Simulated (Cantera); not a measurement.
Input (Python, Cantera) and output of one run.

```python
import numpy as np
import cantera as ct

gas_names = """
    C CN CO CO2 C2 CCN CNC C2N2 C2O C3 C3O2 C4 C4N2 C5 N NCO NO NO2 NO3 N2 N2O O O2 O3
""".split()
cond_names = """
    C(gr)
""".split()


def load(file, names, dense=False):
    # The tables refer to 1 bar. Condensed volumes are neglected.
    table = {s.name: s for s in ct.Species.list_from_file(file)}
    out = []
    for n in names:
        d = dict(table[n].input_data)
        d["thermo"] = dict(d["thermo"], **{"reference-pressure": 1e5})
        if dense:
            d["equation-of-state"] = {"model": "constant-volume", "density": "1e6 g/cm^3"}
        out.append(ct.Species.from_dict(d))
    return out


gas = ct.Solution(thermo="ideal-gas", species=load("nasa_gas.yaml", gas_names))
cond = {s.name: ct.Solution(thermo="fixed-stoichiometry", species=[s], name=s.name)
        for s in load("nasa_condensed.yaml", cond_names, dense=True)}
atoms = {
    'C': {'C': 1},
    'CO2': {'C': 1, 'O': 2},
    'N2': {'N': 2},
}
top_T = {'C(gr)': 4500}  # K; cautious upper limits of use, not melting points


def equilibrate(T, P, feed):
    n = {}
    for name, mol in feed.items():
        for a, k in atoms[name].items():
            n[a] = n.get(a, 0.0) + k * mol
    gas.TPX = T, P, n
    mass = sum(n.values()) * gas.mean_molecular_weight
    gas.equilibrate("TP")
    valid = [c for c in cond.values() if c.min_temp <= T <= top_T.get(c.name, c.max_temp)]
    mix = ct.Mixture([(gas, mass / gas.mean_molecular_weight)] + [(c, 0.0) for c in valid])
    mix.T, mix.P = T, P
    mix.equilibrate("TP", solver="vcs", rtol=1e-11, max_steps=5000)
    return mix


results = []
feed = {'C': 1, 'CO2': 2.4, 'N2': 1.9}  # mol
T = 825  # K
for P in [10, 72, 520, 3700, 27000, 190000, 1400000, 10000000]:
    mix = equilibrate(T, P, feed)
    results.append((T, P, feed, dict(zip(mix.species_names, mix.species_moles))))
    x = sorted(zip(gas.X, gas.species_names), reverse=True)
    print(f"T = {T:g} K  P = {P:g} Pa  gas = {mix.phase_moles(0):.4g} mol")
    print("   x: " + "  ".join(f"{s} {v:.3e}" for v, s in x if v > 1e-05))
    print("   condensed (mol): " + ("  ".join(f"{mix.phase(i).name} {mix.phase_moles(i):.4g}"
          for i in range(1, mix.n_phases) if mix.phase_moles(i) > 1e-12) or "none"))
```

It prints:

```
T = 825 K  P = 10 Pa  gas = 5.3 mol
   x: CO 3.774e-01  N2 3.585e-01  CO2 2.642e-01
   condensed (mol): none
T = 825 K  P = 72 Pa  gas = 5.3 mol
   x: CO 3.774e-01  N2 3.585e-01  CO2 2.642e-01
   condensed (mol): none
T = 825 K  P = 520 Pa  gas = 5.3 mol
   x: CO 3.774e-01  N2 3.585e-01  CO2 2.642e-01
   condensed (mol): none
T = 825 K  P = 3700 Pa  gas = 5.3 mol
   x: CO 3.774e-01  N2 3.585e-01  CO2 2.642e-01
   condensed (mol): none
T = 825 K  P = 27000 Pa  gas = 4.737 mol
   x: CO2 4.143e-01  N2 4.011e-01  CO 1.846e-01
   condensed (mol): C(gr) 0.5628
T = 825 K  P = 190000 Pa  gas = 4.471 mol
   x: CO2 4.987e-01  N2 4.250e-01  CO 7.633e-02
   condensed (mol): C(gr) 0.8294
T = 825 K  P = 1.4e+06 Pa  gas = 4.364 mol
   x: CO2 5.354e-01  N2 4.354e-01  CO 2.914e-02
   condensed (mol): C(gr) 0.9364
T = 825 K  P = 1e+07 Pa  gas = 4.324 mol
   x: CO2 5.495e-01  N2 4.394e-01  CO 1.104e-02
   condensed (mol): C(gr) 0.9761
```

Method: chemical equilibrium by Gibbs-energy minimisation in Cantera with the NASA 1993 tables (ideal gas, pure condensed phases). The ideal-gas law is rough above about 30 bar.
